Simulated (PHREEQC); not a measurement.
NaOH is added in steps, without added water, to 1 kg of water holding 0.017 mol/kgw HF, 0.2 mol/kgw NaF and 1.9e-06 mol/kgw H4SiO4, at 20 °C. O2 is buffered at 0.21 atm. CO2 from the air is kept out. No solid was allowed to form.

Base run: PHREEQC, ion-association model, wateq4f.dat. Each further column changes one thing. The table gives pH.

```tsv
NaOH added (mol)	base	Debye-Hückel limiting law	metal-ligand complexes left out	all activity coefficients set to 1	database phreeqc.dat
0	4.25	4.20	4.28	4.38	4.23
0.00385	4.38	4.32	4.41	4.51	4.35
0.00715	4.51	4.46	4.54	4.64	4.49
0.011	4.74	4.68	4.77	4.87	4.72
0.01485	5.20	5.14	5.23	5.33	5.18
0.01815	11.08	11.00	11.08	11.23	11.08
0.022	11.72	11.64	11.72	11.87	11.71
```

SiF6-2 is the database's only silicon fluoride. phreeqc.dat and wateq4f.dat share most of their constants, so their agreement is no independent check.
